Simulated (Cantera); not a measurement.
Cantera with NASA thermochemical tables; ideal gases at 1 bar, condensed phases pure. Values are per mole of reaction as written; species without (g) are pure solids or liquids, kept so even where they would boil at 1 bar.

Q: Between 498 and 698 K, where is each reaction favourable under standard conditions?
- 3 H2(g) + CrO3(g) = Cr + 3 H2O(g)
- 3 H(g) + NH3(g) + 2 CrO3(g) = 6 OH(g) + Cr2N
- O2(g) + CrN = NO2(g) + Cr

A: 
- 3 H2(g) + CrO3(g) = Cr + 3 H2O(g): ΔG° is -397 kJ at 498 K and -381 kJ at 698 K; it stays negative (K > 1). ΔH° is -442 kJ and ΔS° -88 J/K at 698 K.
- 3 H(g) + NH3(g) + 2 CrO3(g) = 6 OH(g) + Cr2N: ΔG° is 38 kJ at 498 K and 16 kJ at 698 K; it stays positive (K < 1). ΔH° is 94 kJ and ΔS° 112 J/K at 698 K.
- O2(g) + CrN = NO2(g) + Cr: ΔG° is 142 kJ at 498 K and 139 kJ at 698 K; it stays positive (K < 1). ΔH° is 147 kJ and ΔS° 11 J/K at 698 K.
